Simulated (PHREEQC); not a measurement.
Predominance of Pb at 25 °C: total Pb 1e-05 mol/kgw, in an inert sodium salt; pH is set by adding NaOH or an inert acid, and the ionic strength runs from 0.0011 to 0.53 mol/kgw over the map. No CO2 enters from the air. The second axis is log10 of total S(6) in mol/kgw; Pb is present as Pb, under 0.21 atm of O2. The run lets Litharge, Anglesite, Larnakite precipitate or redissolve, and no other solid.  Each point names the form that holds most of the Pb.

Model: ion-association model, wateq4f.dat, run in PHREEQC.

```
log total S(6) | pH from 1 to 9 in steps of 0.5
  -0.9 | 13333333333332222
  -1.4 | 11333333333332222
  -1.9 | 11133333333322222
  -2.4 | 11111111111122222
  -2.9 | 11111111111122222
  -3.4 | 11111111111112222
  -3.9 | 11111111111112222
  -4.4 | 11111111111111222
  -4.9 | 11111111111111444
  -5.4 | 11111111111111444
  -5.9 | 11111111111111444
  -6.4 | 11111111111111444
  -6.9 | 11111111111111444
```

Key: 1 = Pb+2, 2 = Larnakite (solid), 3 = PbSO4 (aq), 4 = PbOH+.

Phases and species missing from the database can't appear, and slow reactions may keep a real system off this map.
